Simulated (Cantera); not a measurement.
Stirred combustor or abatement burner

A perfectly stirred reactor is fed with C₂H₆ : O₂ : N₂ = 1 : 5.47 : 21.9 (molar parts), equivalence ratio 0.64, at 1.10 bar; it is adiabatic with a 300 K inlet, and is followed from long to short residence time, starting on the burning branch (τ in s: 0.2, 0.058, 0.016, 0.0046, 0.0013, 0.00036, 0.0001, 2.8e-05, 8e-06).

Detailed kinetics in Cantera: GRI-Mech 3.0 (53 species, 325 reactions).

| τ (s) | T (K) | x C₂H₆ | x O₂ | x HCN | x NO | x H₂ | x C₂H₂ | x NO₂ |
|---|---|---|---|---|---|---|---|---|
| 0.20 | 1711 | 1.04e-6 | 0.0681 | 2.97e-9 | 1.55e-5 | 7.71e-5 | 1.74e-6 | 3.46e-8 |
| 0.058 | 1705 | 2.39e-6 | 0.0682 | 4.46e-9 | 1.30e-5 | 0.000166 | 2.48e-6 | 2.70e-8 |
| 0.016 | 1692 | 5.63e-6 | 0.0685 | 6.74e-9 | 9.73e-6 | 0.000360 | 3.18e-6 | 1.66e-8 |
| 0.0046 | 1669 | 1.32e-5 | 0.0692 | 1.30e-8 | 7.21e-6 | 0.000717 | 3.64e-6 | 9.73e-9 |
| 0.0013 | 1623 | 3.49e-5 | 0.0712 | 3.27e-8 | 5.43e-6 | 0.00133 | 4.03e-6 | 6.00e-9 |
| 0.00036 | 1514 | 0.000156 | 0.0785 | 9.15e-8 | 2.15e-6 | 0.00248 | 7.30e-6 | 2.89e-9 |
| 0.00010 | 300 | 0.0352 | 0.193 | <1e-12 | <1e-12 | <1e-12 | <1e-12 | <1e-12 |
| 2.8e-5 | 300 | 0.0352 | 0.193 | <1e-12 | <1e-12 | <1e-12 | <1e-12 | <1e-12 |
| 8.0e-6 | 300 | 0.0352 | 0.193 | <1e-12 | <1e-12 | <1e-12 | <1e-12 | <1e-12 |
x: mole fraction; the columns are a selection and need not sum to one.
